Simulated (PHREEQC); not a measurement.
Predominance of Mn at 25 °C: total Mn 0.0002 mol/kgw, S(6) 0.0068, in an inert sodium salt; pH is set by adding NaOH or an inert acid, and the ionic strength runs from 0.031 to 0.17 mol/kgw over the map. No CO2 enters from the air. The second axis is pe, inside the stability field of water, with full redox equilibrium. Solids allowed: Pyrochroite, MnS(Green), Pyrolusite, Manganite, Hausmannite, Bixbyite. Others were left out.  Each point names the form that holds most of the Mn.

Computed with PHREEQC (ion-association model, wateq4f.dat).

Q: Which form predominates at each of these points? (1) pH 3, pe 10 (Eh 0.59 V); (2) pH 12, pe -6 (Eh -0.35 V); (3) pH 5, pe 6 (Eh 0.35 V).

A: (1) Mn+2; (2) Pyrochroite (solid); (3) Mn+2.

Phases and species missing from the database can't appear, and slow reactions may keep a real system off this map.
